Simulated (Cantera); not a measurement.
Cantera with NASA thermochemical tables; ideal gases at 1 bar, condensed phases pure. Values are per mole of reaction as written; species without (g) are pure solids or liquids, kept so even where they would boil at 1 bar.

Task: Between 548 and 948 K, where is each reaction favourable under standard conditions?
- 6 HgO + 2 NH3(g) → 6 Hg(g) + 2 N(g) + 3 H2O2(g)

Result: 
- 6 HgO + 2 NH3(g) → 6 Hg(g) + 2 N(g) + 3 H2O2(g): ΔG° is 859 kJ at 548 K and 385 kJ at 948 K; it stays positive (K < 1). ΔH° is 1485 kJ and ΔS° 1160 J/K at 948 K.
